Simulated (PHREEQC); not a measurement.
Part of a PHREEQC output (ion-association model, phreeqc.dat) (species under 1e-09 mol/kgw left out):

```
Initial solution 1.

-----------------------------Solution composition------------------------------

	Elements           Molality       Moles

	Br                9.000e-02   9.000e-02
	C(4)              3.380e-03   3.380e-03  Equilibrium with CO2(g)
	Na                9.000e-02   9.000e-02

----------------------------Description of solution----------------------------

                                       pH  =   4.395      Charge balance
                                       pe  =   4.000
    Specific Conductance (µS/cm,  25°C)  = 9494
                        Density (g/cm³)  =   1.00417
                               Volume (L)  =   1.00521
                        Activity of water  =   0.997
                 Ionic strength (mol/kgw)  =   9.005e-02
                       Mass of water (kg)  =   1.000e+00
                 Total alkalinity (eq/kg)  =  -3.106e-17
                       Total CO2 (mol/kg)  =   3.380e-03
                       Temperature (°C)  =  25.00
                  Electrical balance (eq)  =   4.215e-17
 Percent error, 100*(Cat-|An|)/(Cat+|An|)  =   0.00
                               Iterations  =   6
                                  Total H  = 1.110125e+02
                                  Total O  = 5.551303e+01

----------------------------Distribution of species----------------------------

                                               Log       Log       Log    mole V
   Species          Molality    Activity  Molality  Activity     Gamma  cm³/mol

   H+              4.857e-05   4.029e-05    -4.314    -4.395    -0.081      0.00
   H2O             5.551e+01   9.969e-01     1.744    -0.001     0.000     18.07
Br            9.000e-02
   Br-             9.000e-02   6.857e-02    -1.046    -1.164    -0.118     24.80
C(4)          3.380e-03
   CO2             3.331e-03   3.401e-03    -2.477    -2.468     0.009     34.43
   HCO3-           4.710e-05   3.742e-05    -4.327    -4.427    -0.100     25.14
   NaHCO3          1.468e-06   1.498e-06    -5.833    -5.824     0.009      1.80
   (CO2)2          2.079e-07   2.123e-07    -6.682    -6.673     0.009     68.87
Na            9.000e-02
   Na+             9.000e-02   7.120e-02    -1.046    -1.148    -0.102     -1.11
   NaHCO3          1.468e-06   1.498e-06    -5.833    -5.824     0.009      1.80

------------------------------Saturation indices-------------------------------

  Phase               SI** log IAP   log K(298 K,   1 atm)

  CO2(g)           -1.00     -2.47   -1.47  CO2	 Pressure   0.1 atm, phi 0.999
  H2(g)           -16.84    -19.94   -3.10  H2
  H2O(g)           -1.50     -0.00    1.50  H2O
  O2(g)           -49.61    -52.50   -2.89  O2

**For a gas, SI = log10(fugacity). Fugacity = pressure * phi / 1 atm.
  For ideal gases, phi = 1.
```

Q: What share of the C does its main species hold, and what mean charge does dissolved C carry?

A: CO2 holds 99 % of the C; over all its species the charge per C is -0.01.

Precipitation was switched off in this run. Rows of some solids may be left out of the saturation table. The pe isn't typed and stays at its default of 4, so the indices of metals, sulfur and redox gases mean little.
